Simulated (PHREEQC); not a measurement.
Part of a PHREEQC output (ion-association model, wateq4f.dat) (species under 1e-09 mol/kgw left out):

```
Initial solution 1.

-----------------------------Solution composition------------------------------

	Elements           Molality       Moles

	Cl                1.000e-01   1.000e-01
	F                 1.439e-03   1.439e-03
	N(-3)             3.900e-05   3.900e-05
	Si                7.200e-05   7.200e-05

----------------------------Description of solution----------------------------

                                       pH  =   1.083      Charge balance
                                       pe  =   4.000
                        Activity of water  =   0.997
                 Ionic strength (mol/kgw)  =   1.000e-01
                       Mass of water (kg)  =   1.000e+00
                 Total alkalinity (eq/kg)  =  -1.014e-01
                       Temperature (°C)  =  25.00
                  Electrical balance (eq)  =  -7.579e-18
 Percent error, 100*(Cat-|An|)/(Cat+|An|)  =  -0.00
                               Iterations  =  12
                                  Total H  = 1.111143e+02
                                  Total O  = 5.550650e+01

----------------------------Distribution of species----------------------------

                                               Log       Log       Log    mole V
   Species          Molality    Activity  Molality  Activity     Gamma  cm³/mol

   H+              9.998e-02   8.252e-02    -1.000    -1.083    -0.083      0.00
   H2O             5.551e+01   9.966e-01     1.744    -0.001     0.000     18.07
Cl            1.000e-01
   Cl-             1.000e-01   7.642e-02    -1.000    -1.117    -0.117     (0)
F             1.439e-03
   HF              1.413e-03   1.446e-03    -2.850    -2.840     0.010     (0)
   F-              1.534e-05   1.168e-05    -4.814    -4.933    -0.118     (0)
   H2F2            5.322e-06   5.445e-06    -5.274    -5.264     0.010     (0)
   HF2-            8.507e-08   6.479e-08    -7.070    -7.189    -0.118     (0)
   SiF6-2          3.538e-08   1.331e-08    -7.451    -7.876    -0.425     (0)
N(-3)         3.900e-05
   NH4+            3.900e-05   3.047e-05    -4.409    -4.516    -0.107     (0)
Si            7.200e-05
   H4SiO4          7.196e-05   7.364e-05    -4.143    -4.133     0.010     (0)
   SiF6-2          3.538e-08   1.331e-08    -7.451    -7.876    -0.425     (0)

------------------------------Saturation indices-------------------------------

  Phase               SI** log IAP   log K(298 K,   1 atm)

  Chalcedony       -0.58     -4.13   -3.55  SiO2
  Cristobalite     -0.54     -4.13   -3.59  SiO2
  H2(g)           -10.17    -13.32   -3.15  H2
  H2O(g)           -1.51     -0.00    1.51  H2O
  NH3(g)          -14.45    -12.68    1.77  NH3
  O2(g)           -62.86    -65.75   -2.89  O2
  Quartz           -0.15     -4.13   -3.98  SiO2
  Silicagel        -1.11     -4.13   -3.02  SiO2
  SiO2(a)          -1.42     -4.13   -2.71  SiO2

**For a gas, SI = log10(fugacity). Fugacity = pressure * phi / 1 atm.
  For ideal gases, phi = 1.
```

Q: What share of the F does its main species hold, and what mean charge does dissolved F carry?

A: HF holds 98 % of the F; over all its species the charge per F is -0.01.

This is a speciation only: nothing precipitates in the calculation. SiF6-2 is the database's only silicon fluoride. Rows of some solids may be left out of the saturation table. The pe isn't typed and stays at its default of 4, so the indices of metals, sulfur and redox gases mean little.
